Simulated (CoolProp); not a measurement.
Isopentane at 323.02 K and 4.4 MPa flows at 0.38 m/s in a round tube of 6 mm bore and 0.25 µm roughness, fully developed (64/Re and Nu = 3.66 if laminar; Colebrook and Gnielinski if turbulent). Each further row changes one setting.

Computed with CoolProp (reference Helmholtz-energy equation of state, Lemmon 2006). It is a short technical equation, of lower accuracy than the large ones.

```json
[
 {"case": "as stated", "Reynolds number": "8240", "Darcy friction factor": "0.0326", "pressure drop (Pa/m)": "234", "heat-transfer coefficient (W/(m² K))": "861", "mass flow (kg/h)": "23.1"},
 {"case": "velocity 0.76 m/s", "Reynolds number": "16500", "Darcy friction factor": "0.0272", "pressure drop (Pa/m)": "782", "heat-transfer coefficient (W/(m² K))": "1620", "mass flow (kg/h)": "46.1"},
 {"case": "diameter 12 mm", "Reynolds number": "16500", "Darcy friction factor": "0.0272", "pressure drop (Pa/m)": "97.5", "heat-transfer coefficient (W/(m² K))": "807", "mass flow (kg/h)": "92.2"}
]
```

Viscosity comes from a separate model (Chung 1988), a generic estimate that can be far off for the liquid and wasn't checked against measurements. Thermal conductivity comes from a separate model (Vassiliou 2015).
